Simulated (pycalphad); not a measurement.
Source of the numbers: pycalphad with the COST 507 light-alloy database (1999); pressure 1 atm. No gas phase is included, though pure Mg would boil below 1650 K. These are 1990s assessments: newer ones move some temperatures and phases. Kinetics are ignored, which matters at the lower temperatures.

**Question.** How does the equilibrium phase assembly of Mg-0.613Si-11.1Cu (wt.%) change on cooling from 1650 K to 350 K?

**Answer.** 
| T (K) | phases above | phases below |
|---|---|---|
| 881.1 | liquid | hcp + liquid |
| 794.5 | hcp + liquid | hcp + liquid + MG2SI |
| 751.5 | hcp + liquid + MG2SI | CUMG2 + hcp + MG2SI |
Changes were sought between steps of 25 K, so a narrower field can be missed.

Database names, with the compositions (at.%) that they take in these runs: MG2SI: Mg 67 Si 33; CUMG2: Mg 67 Cu 33.
